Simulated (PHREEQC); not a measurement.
Ca(OH)2 is added in steps, without added water, to 1 kg of water holding 0.098 mol/kgw HF, 0.00043 mol/kgw NH4F and 8.5e-05 mol/kgw H2SiF6, at 55 °C. Oxygen alone is held at its pressure in air (log pO2 = -0.68). The system is closed to CO2. Solids allowed: Fluorite, Portlandite, Chalcedony. Others were left out.

Base run: PHREEQC, ion-association model, wateq4f.dat. Each further column changes one thing. The table gives Ca+2 (mol/kgw).

```tsv
Ca(OH)2 added (mol)	base	NH4F from 0.00043 to 0.000387 mol/kgw	NH4F left out	diluted 5-fold with water	no solid may form
0	0	0	0	0	0
0.01875	3.97e-6	4.00e-6	4.29e-6	0.00872	0.0155
0.0375	8.21e-6	8.33e-6	9.46e-6	0.0125	0.0275
0.05625	0.00671	0.00673	0.00692	0.0125	…
0.075	0.0126	0.0126	0.0126	0.0125	…
0.09375	0.0126	0.0126	0.0126	0.0125	0.0671
0.1125	0.0126	0.0126	0.0126	0.0125	…
0.1313	0.0126	0.0126	0.0126	0.0125	0.0953
0.15	0.0126	0.0126	0.0126	0.0125	…
```

Fill in the missing entries.


- 0.05625, no solid may form: 0.0388
- 0.075, no solid may form: 0.0530
- 0.1125, no solid may form: 0.0813
- 0.15, no solid may form: 0.109

wateq4f.dat counts part of the HF as a dimer, H2F2, which phreeqc.dat doesn't know; its constant is uncertain. Constants without temperature data keep their 25 °C values here. SiF6-2 is the database's only silicon fluoride. In at least one series the solution becomes supersaturated in solids that the run did not let form, among them Fluorite, Portlandite.
